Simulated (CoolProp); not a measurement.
The fluid at 389.22 K and 14.8 MPa is throttled through a valve to 8.88 MPa with no heat exchange. The same conditions are run with several fluids, on thermodynamics alone (safety and materials aside).

Computed with CoolProp (reference Helmholtz-energy equation of state of each fluid (R1123: Akasaka 2020; R134a: Tillner-Roth 1994; oxygen: Schmidt 1985; hydrogen sulfide: Lemmon 2006; CHF3 (R23): Penoncello 2003)).

```json
[
 {"fluid": "R1123", "temperature change (K)": "-16.5", "final phase": "supercritical", "final density (kg/m³)": "514"},
 {"fluid": "R134a", "temperature change (K)": "-4.4", "final phase": "supercritical", "final density (kg/m³)": "873"},
 {"fluid": "oxygen", "temperature change (K)": "-6.7", "final phase": "supercritical", "final density (kg/m³)": "89.4"},
 {"fluid": "hydrogen sulfide", "temperature change (K)": "-17.2", "final phase": "liquid", "final density (kg/m³)": "435"},
 {"fluid": "CHF3 (R23)", "temperature change (K)": "-23.9", "final phase": "supercritical", "final density (kg/m³)": "312"}
]
```

Above 300 K oxygen's equation is extrapolated.
